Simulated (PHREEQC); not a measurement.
NaHS is added in steps, without added water, to 1 kg of water holding 0.0056 mol/kgw HF, 0.046 mol/kgw CsF and 5.2e-06 mol/kgw H4SiO4, at 25 °C. The system is closed to oxygen. No CO2 enters from the air. Solids allowed: Chalcedony. Others were left out.

Base run: PHREEQC, ion-association model, wateq4f.dat. Each further column changes one thing. The table gives pH.

```
NaHS added (mol)  base  diluted 2-fold with water  0.0061 mol/kgw NH4F added  CsF replaced by NH4BF4 at the same molality  no solid may form
----------------  ----  -------------------------  -------------------------  -------------------------------------------  -----------------
0                 4.08                       4.08                       4.14                                         2.68               4.08
0.0052            5.18                       6.80                       5.22                                         3.16               5.18
0.0078            6.44                       7.12                       6.44                                         3.37               6.44
0.013             6.96                       7.42                       6.95                                         3.70               6.96
0.0182            7.19                       7.59                       7.18                                         3.95               7.19
0.0208            7.27                       7.66                       7.26                                         4.05               7.27
0.026             7.39                       7.77                       7.38                                         4.23               7.39
0.0312            7.49                       7.85                       7.48                                         4.37               7.49
0.0338            7.53                       7.88                       7.52                                         4.44               7.53
0.039             7.60                       7.95                       7.59                                         4.56               7.60
0.0442            7.66                       8.00                       7.64                                         4.66               7.66
0.0468            7.68                       8.03                       7.67                                         4.71               7.68
0.052             7.73                       8.07                       7.72                                         4.80               7.73
```

The polysulfide entries of wateq4f.dat were taken out for this run. SiF6-2 is the database's only silicon fluoride. Real BF4- forms and hydrolyses slowly; the run takes it at equilibrium.
